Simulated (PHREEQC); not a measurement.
Ca(OH)2 is added in steps, without added water, to 1 kg of water holding 0.016 mol CdCl2, 0.16 mol NaI and 0.024 mol NaBr, at 20 °C. Oxygen alone is held at its pressure in air (log pO2 = -0.68). The system is closed to CO2. Solids allowed: Portlandite, Cd(OH)2, CdOHCl, Halite. Others were left out.

Base run: PHREEQC, ion-association model, wateq4f.dat. Each further column changes one thing. The table gives pH.

| Ca(OH)2 added (mol) | base | NaBr from 0.024 to 0.24 mol/kgw | CdCl2 from 0.016 to 0.0144 mol/kgw | NaI replaced by NaCl at the same molality | no solid may form |
|---|---|---|---|---|---|
| 0 | 6.40 | 6.55 | 6.45 | 5.86 | 6.40 |
| 0.002125 | 8.69 | 8.81 | 8.72 | 7.91 | 10.39 |
| 0.003719 | 8.72 | 8.84 | 8.75 | 8.05 | 10.66 |
| 0.005844 | 8.76 | 8.88 | 8.81 | 8.35 | 10.90 |
| 0.007437 | 8.81 | 8.92 | 8.86 | 8.93 | 11.04 |
| 0.009562 | 8.87 | 8.99 | 8.94 | 9.15 | 11.20 |
| 0.01116 | 8.94 | 9.05 | 9.03 | 9.15 | 11.31 |
| 0.01328 | 9.07 | 9.18 | 9.27 | 9.16 | 11.47 |
| 0.01487 | 9.27 | 9.37 | 10.95 | 9.17 | 11.59 |
| 0.017 | 11.27 | 11.24 | 11.68 | 11.27 | 11.74 |

 In at least one series the solution becomes supersaturated in solids that the run did not let form, among them Cd(OH)2, CdOHCl.
